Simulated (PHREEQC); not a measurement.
Metal-bearing waste water

A solution holds 0.57 mol/kgw CuSO4, 0.014 mol/kgw NaH2PO4 and 0.015 mol/kgw NaCl, at 25 °C. Closed to the air; pH follows from the charge balance.

All values are PHREEQC results (ion-association model, wateq4f.dat), not measurements.

Each row changes one thing in this solution. Precipitation was switched off in this run.

```
case                                   pH  ionic strength (mol/kgw)  CuSO4 (mol/kgw)  Cu+2 (mol/kgw)  SO4-2 (mol/kgw)  Na+ (mol/kgw)  SI of Chalcanthite (CuSO4:5H2O)  SI of Tenorite (CuO)
-----------------------------------  ----  ------------------------  ---------------  --------------  ---------------  -------------  -------------------------------  --------------------
as made                              4.35                      1.03            0.315           0.253            0.250         0.0240                            -0.10                 -0.22
NaCl from 0.015 to 0.0015 mol/kgw    4.35                      1.02            0.318           0.252            0.249         0.0128                            -0.10                 -0.22
CuSO4 from 0.57 to 0.057 mol/kgw     4.54                     0.160           0.0233          0.0332           0.0322         0.0276                            -1.29                 -0.49
CuSO4 from 0.57 to 0.513 mol/kgw     4.35                     0.940            0.282           0.229            0.226         0.0243                            -0.16                 -0.24
0.037 mol/kgw KHCO3 added            5.14                      1.06            0.298           0.236            0.259         0.0238                            -0.12                 +1.33
NaH2PO4 from 0.014 to 0.021 mol/kgw  4.34                      1.04            0.314           0.254            0.250         0.0298                            -0.10                 -0.23
NaH2PO4 left out                     4.36                      1.02            0.317           0.251            0.250         0.0124                            -0.10                 -0.19
```

The ionic strength passes 0.7 mol/kgw, the rough limit of the ion-association models, in as made; NaCl from 0.015 to 0.0015 mol/kgw; CuSO4 from 0.57 to 0.513 mol/kgw; 0.037 mol/kgw KHCO3 added; NaH2PO4 from 0.014 to 0.021 mol/kgw; NaH2PO4 left out. Some of these states are supersaturated (in Cu3(PO4)2:3H2O, Antlerite, Malachite, for instance). H3PO4, which wateq4f.dat lacks, is added to it with the constant of phreeqc.dat. The database has no phosphate complexes of Cu.
